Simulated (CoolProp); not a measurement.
A single-stage vapour-compression cycle with the fluid: evaporating at 194.15 K (dew point), condensing at 259.15 K (bubble point), superheat 0 K, subcooling 8 K, compressor efficiency 0.8, no pressure losses. The same conditions are run with several fluids, on thermodynamics alone (safety and materials aside).

Model: reference Helmholtz-energy equation of state of each fluid (CH2F2 (R32): Tillner-Roth 1997; R125: Lemmon 2005; ethylene: Smukala 2000; R115: Lemmon 2016; nitrous oxide: Lemmon 2006; CHF3 (R23): Penoncello 2003), in CoolProp.

| fluid | cooling COP | pressure ratio | discharge temperature (K) | refrigerating effect (kJ/kg) | volumetric capacity (kJ/m³) |
|---|---|---|---|---|---|
| CH2F2 (R32) | 1.81 | 25.3 | 407.4 | 319 | 208 |
| R125 | 1.86 | 25.3 | 291.1 | 116 | 145 |
| ethylene | 1.63 | 8.27 | 334.7 | 285 | 1920 |
| R115 | 1.83 | 24.9 | 275.0 | 86.8 | 92.8 |
| nitrous oxide | 1.74 | 12.4 | 377.9 | 260 | 1270 |
| CHF3 (R23) | 1.75 | 13.9 | 339.1 | 161 | 880 |
